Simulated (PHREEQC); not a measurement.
Dissolve 0.14 mol/kgw Na2S, 0.019 mol/kgw SrBr2, 5.8e-05 mol/kgw BaCl2 and 0.039 mol/kgw NH4HSO4 at 20 °C. Closed to the air; pH follows from the charge balance.

Model: ion-association model, wateq4f.dat, run in PHREEQC.

No solid was allowed to form.

### Question
Estimate the pH, activity of water, ionic strength.

### Answer
pH 12.27; activity of water 0.990; ionic strength 0.385 mol/kgw.

### Question
In which forms is Sr present?

### Answer
Sr+2 76 %, SrSO4 22 %, SrOH+ 2.8 % of the Sr.

Examples of supersaturated solids here: Barite, Celestite. Others may be too. With this much S-2 the pH rests on the database's HS-/S-2 constant; if that pK is higher, the solution is more alkaline. The database's pK near 12.9 for HS-/S-2 is now thought far too low, so its S-2 is overstated. The polysulfide entries of wateq4f.dat were taken out for this run.
